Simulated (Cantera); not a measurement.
A closed system holds: 1 mol FeS2, 0.49 mol O2, 5.9 mol N2.

Method: chemical equilibrium by Gibbs-energy minimisation in Cantera with the NASA 1993 tables (ideal gas, pure condensed phases). Candidate condensed phases: Fe, FeO, FeS, FeSO4, FeS2, Fe2O3, Fe2(SO4)3, Fe3O4, S; 19 gas species. Metal and sulfide melt together well below either melting point, which pure phases cannot show. Mutual solubility and eutectic melting of coexisting phases are not modelled. The tables' stoichiometric FeO is somewhat more stable than real wüstite, so its field is too wide. FeO, FeS: taken at fixed stoichiometry. The numbers say what is thermodynamically allowed, not how fast it happens.

Problem. What condenses at these points (T in °C, P in Pa): (802, 96000); (577, 4600); (427, 1000); (427, 2000000); (427, 940000); (1102, 1000); (502, 2100)?

Solution. 
| T (°C) | P in Pa | condensed phases | Fe condensed (%) |
|---|---|---|---|
| 802 | 96000 | FeS | 100.0 |
| 577 | 4600 | FeS + FeS2 | 100.0 |
| 427 | 1000 | FeS2 + Fe3O4 | 100.0 |
| 427 | 2000000 | FeS2 + Fe2O3 | 100.0 |
| 427 | 940000 | FeS2 + Fe2O3 + Fe3O4 | 100.0 |
| 1102 | 1000 | FeO + FeS | 100.0 |
| 502 | 2100 | FeS2 + Fe3O4 | 100.0 |
